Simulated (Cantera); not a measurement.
Standard-state values (1 bar) from the NASA 1993 polynomials, evaluated with Cantera. Values are per mole of reaction as written; species without (g) are pure solids or liquids, kept so even where they would boil at 1 bar.

2 NO(g) + 3 SrF2 ⇌ 2 O(g) + 2 NF3(g) + 3 Sr

| T (K) | ΔH° (kJ) | ΔS° (J/K) | ΔG° (kJ) | log10 K |
|---|---|---|---|---|
| 1223 | [?] | [?] | [?] | [?] |
| 1298 | 3700.0 | 322.7 | 3281.1 | -132.04 |
| 1373 | [?] | [?] | [?] | [?] |
| 1448 | [?] | [?] | [?] | [?] |
| 1523 | [?] | [?] | [?] | [?] |

Problem. Complete the blanks.

Solution. 
- 1223, ΔH° (kJ): 3706.4
- 1223, ΔS° (J/K): 327.8
- 1223, ΔG° (kJ): 3305.5
- 1223, log10 K: -141.18
- 1373, ΔH° (kJ): 3691.0
- 1373, ΔS° (J/K): 316.0
- 1373, ΔG° (kJ): 3257.2
- 1373, log10 K: -123.91
- 1448, ΔH° (kJ): 3679.8
- 1448, ΔS° (J/K): 308.0
- 1448, ΔG° (kJ): 3233.8
- 1448, log10 K: -116.65
- 1523, ΔH° (kJ): 3667.1
- 1523, ΔS° (J/K): 299.5
- 1523, ΔG° (kJ): 3211.0
- 1523, log10 K: -110.12
